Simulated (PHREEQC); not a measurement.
## Acid mine or pickling water: speciation

A made-up water analysis in mmol/kgw, 25 °C, pH 4.06:

```tsv
constituent	mmol/kgw
Na	86.2
K	2.15
Ca	7.65
Mg	2.54
Cl	42.2
S(6)	32.2
Si	0.204
Ba	0.02
```

Cl is adjusted to close the charge balance.
Valence states are taken as typed.

The numbers come from PHREEQC with the Pitzer model, pitzer.dat.

| Property | Value |
|---|---|
| ionic strength | 0.151 mol/kgw |
| specific conductance | 10500 µS/cm |
| density | 1.003 g/cm³ |
| osmotic coefficient | 0.853 |
| total alkalinity | -0.210 meq/kg |

| species | molality | activity | log γ |
|---|---|---|---|
| Na+ | 0.0862 | 0.0646 | -0.125 |
| Cl- | 0.0446 | 0.0329 | -0.132 |
| SO4-2 | 0.0321 | 0.00822 | -0.592 |
| Ca+2 | 0.00765 | 0.00172 | -0.648 |
| Mg+2 | 0.00254 | 0.000675 | -0.576 |
| K+ | 0.00215 | 0.00159 | -0.132 |
| H4SiO4 | 0.000204 | 0.000206 | 0.004 |
| H+ | 0.000118 | 8.71e-5 | -0.134 |
| HSO4- | 9.12e-5 | 6.82e-5 | -0.126 |

No solid was allowed to form. Examples of supersaturated solids here: Barite. Others may be too. Complexes and solids missing from the database can't appear.
